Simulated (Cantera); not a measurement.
Source: NASA polynomial tables (part measured, part estimated), evaluated in Cantera. Values are per mole of reaction as written; species without (g) are pure solids or liquids, kept so even where they would boil at 1 bar. TiC, TiO: taken at fixed stoichiometry.

Problem. Between 300 and 1173 K, where is each reaction favourable under standard conditions?
- TiO + N₂O(g) → Ti + 2 NO(g)
- 7 O₃(g) + 12 Ti → 3 Ti₄O₇
- 2 CO(g) + 2 TiO₂ → 2 TiC + 3 O₂(g)

Solution. 
- TiO + N₂O(g) → Ti + 2 NO(g): ΔG° is 584 kJ at 300 K and 415 kJ at 1173 K; it stays positive (K < 1). ΔH° is 640 kJ and ΔS° 192 J/K at 1173 K.
- 7 O₃(g) + 12 Ti → 3 Ti₄O₇: ΔG° is -10773 kJ at 300 K and -9583 kJ at 1173 K; it stays negative (K > 1). ΔH° is -11165 kJ and ΔS° -1349 J/K at 1173 K.
- 2 CO(g) + 2 TiO₂ → 2 TiC + 3 O₂(g): ΔG° is 1692 kJ at 300 K and 1553 kJ at 1173 K; it stays positive (K < 1). ΔH° is 1734 kJ and ΔS° 154 J/K at 1173 K.
